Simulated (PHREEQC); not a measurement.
0.048 mol of Quartz (SiO2) reacts with 1 kg of water at 25 °C by the database's rate law, with 4.4 m² per mol, salt factor 1. Oxygen alone is held at its pressure in air (log pO2 = -0.68). No CO2 enters from the air. Nothing may precipitate in this run.

Base run: PHREEQC, ion-association model, phreeqc.dat. Each further column changes one thing. The table gives dissolved Si (mol/kgw).

```tsv
time (s)	base	surface area ten times larger	temperature from 25 to 40 °C
2000	8.58e-12	8.58e-11	4.88e-11
5020	2.15e-11	2.15e-10	1.23e-10
20000	8.58e-11	8.58e-10	4.88e-10
79600	3.42e-10	3.42e-9	1.94e-9
200000	8.58e-10	8.58e-9	4.88e-9
502000	2.15e-9	2.15e-8	1.23e-8
2000000	8.58e-9	8.58e-8	4.88e-8
```

 At this temperature some constants are extrapolated from 25 °C, and those without enthalpy data are left unchanged.
